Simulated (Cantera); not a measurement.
**Adiabatic ignition**

An adiabatic, constant-volume homogeneous reactor starts with CO : H2 : CH4 : O2 : N2 = 1 : 0.21 : 0.06 : 0.382 : 1.43 (molar parts), equivalence ratio 1.9, at 1000 K and 49000 Pa.

Computed with Cantera and GRI-Mech 3.0 (53 species, 325 reactions).

```tsv
t (s)	T (K)	P (bar)	x CO	x H2	x CH4	x CH2CO	x H2O2
9.00e-6	1000	0.490	0.324	0.0681	0.0195	<1e-12	<1e-12
2.14e-5	1000	0.490	0.324	0.0681	0.0195	<1e-12	<1e-12
5.10e-5	1000	0.490	0.324	0.0681	0.0195	<1e-12	<1e-12
0.000121	1000	0.490	0.324	0.0681	0.0195	<1e-12	6.09e-12
0.000289	1000	0.490	0.324	0.0681	0.0195	<1e-12	1.28e-10
0.000687	1000	0.490	0.324	0.0681	0.0195	3.60e-10	2.77e-8
0.00163	1638	0.800	0.313	0.0339	0.000685	2.77e-6	5.52e-7
0.00389	2764	1.26	0.233	0.0210	<1e-12	<1e-12	7.54e-8
0.00926	2761	1.26	0.234	0.0211	<1e-12	<1e-12	7.38e-8
0.0220	2761	1.26	0.234	0.0211	<1e-12	<1e-12	7.37e-8
0.0524	2761	1.26	0.234	0.0211	<1e-12	<1e-12	7.37e-8
0.125	2761	1.26	0.234	0.0211	<1e-12	<1e-12	7.37e-8
0.297	2761	1.26	0.234	0.0211	<1e-12	<1e-12	7.37e-8
0.706	2761	1.26	0.234	0.0211	<1e-12	<1e-12	7.37e-8
1.68	2761	1.26	0.234	0.0211	<1e-12	<1e-12	7.37e-8
4.00	2761	1.26	0.234	0.0211	<1e-12	<1e-12	7.37e-8
```
x: mole fraction; the columns are a selection and need not sum to one.

The time of steepest temperature rise is 1.63 ms and the temperature at 4.00 s is 2761 K. The equilibrium temperature is 2761 K. The x(CO) at 4.00 s comes out as 0.234 (gas-phase equilibrium 0.234). The x(H2) at 4.00 s comes out as 0.0211 (gas-phase equilibrium 0.0211) and the x(CH4) at 4.00 s is <1e-12 (gas-phase equilibrium <1e-12).
